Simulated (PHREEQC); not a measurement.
PHREEQC input (Pitzer model, pitzer.dat):

```
SOLUTION 1
  temp 25
  units mol/kgw
  pH 7 charge
  Cl 0.8
  C(4) 0.01
  Na 0.01
END
```

Output:

```
Initial solution 1.

-----------------------------Solution composition------------------------------

	Elements           Molality       Moles

	C(4)              1.000e-02   1.000e-02
	Cl                8.000e-01   8.000e-01
	Na                1.000e-02   1.000e-02

----------------------------Description of solution----------------------------

                                       pH  =   0.104      Charge balance
                                       pe  =   4.000
    Specific Conductance (µS/cm,  25°C)  = 222711
                        Density (g/cm³)  =   1.01123
                               Volume (L)  =   1.01839
                        Activity of water  =   0.971
                 Ionic strength (mol/kgw)  =   8.000e-01
                       Mass of water (kg)  =   1.000e+00
                 Total alkalinity (eq/kg)  =  -7.900e-01
                       Total CO2 (mol/kg)  =   1.000e-02
                       Temperature (°C)  =  25.00
                  Electrical balance (eq)  =  -5.341e-16
 Percent error, 100*(Cat-|An|)/(Cat+|An|)  =  -0.00
                               Iterations  =  17
                         Gamma iterations  =   4
                      Osmotic coefficient  =   1.01218
                         Density of water  =   0.99704
                                  Total H  = 1.118024e+02
                                  Total O  = 5.552622e+01

----------------------------Distribution of species----------------------------

                                                    MacInnes  MacInnes
                                MacInnes       Log       Log       Log    mole V
   Species          Molality    Activity  Molality  Activity     Gamma  cm³/mol

   H+              7.900e-01   7.871e-01    -0.102    -0.104    -0.002      0.00
   OH-             3.386e-14   1.249e-14   -13.470   -13.904    -0.433     -2.42
   H2O             5.551e+01   9.711e-01     1.744    -0.013     0.000     18.07
C(4)          1.000e-02
   CO2             1.000e-02   9.935e-03    -2.000    -2.003    -0.003     34.43
   HCO3-           1.333e-08   5.583e-09    -7.875    -8.253    -0.378     26.88
   CO3-2           1.062e-17   3.248e-19   -16.974   -18.488    -1.515     -0.05
Cl            8.000e-01
   Cl-             8.000e-01   4.943e-01    -0.097    -0.306    -0.209     18.85
Na            1.000e-02
   Na+             1.000e-02   8.863e-03    -2.000    -2.052    -0.052     -0.42

------------------------------Saturation indices-------------------------------

  Phase               SI** log IAP   log K(298 K,   1 atm)

  CO2(g)           -0.53     -2.00   -1.47  CO2
  H2O(g)           -1.52     -0.01    1.50  H2O
  Halite           -3.94     -2.36    1.58  NaCl
  Nahcolite        -9.90    -20.64  -10.74  NaHCO3
  Natron          -21.90    -22.72   -0.82  Na2CO3:10H2O
  Trona           -31.88    -43.26  -11.38  Na3H(CO3)2:2H2O

**For a gas, SI = log10(fugacity). Fugacity = pressure * phi / 1 atm.
  For ideal gases, phi = 1.
```

This is a speciation only: nothing precipitates in the calculation. Complexes and solids missing from the database can't appear. Rows of some solids may be left out of the saturation table. The pe isn't typed and stays at its default of 4, so the indices of metals, sulfur and redox gases mean little.
